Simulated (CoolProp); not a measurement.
The fluid at 293.15 K and 3.17 MPa is throttled through a valve to 1.89 MPa with no heat exchange. The same conditions are run with several fluids, on thermodynamics alone (safety and materials aside).

Computed with CoolProp (reference Helmholtz-energy equation of state of each fluid (C3F8 (R218): Lemmon 2006; 1,2-dichloroethane: Thol 2015; R410A: Lemmon 2003; R1234yf: Lemmon 2022; chlorine: Thol 2021)). Blends and air are pseudo-pure fits.

```
fluid               temperature change (K)  final density (kg/m³)
------------------  ----------------------  ---------------------
C3F8 (R218)                              ?                   1370
1,2-dichloroethane                    +0.5                   1250
R410A                                    ?                   1090
R1234yf                                  ?                      ?
chlorine                                 ?                   1410
```

Problem. Complete the blanks.

Solution. 
- C3F8 (R218), temperature change (K): -0.1
- R410A, temperature change (K): -0.2
- R1234yf, temperature change (K): +0.1
- R1234yf, final density (kg/m³): 1120
- chlorine, temperature change (K): +0.3
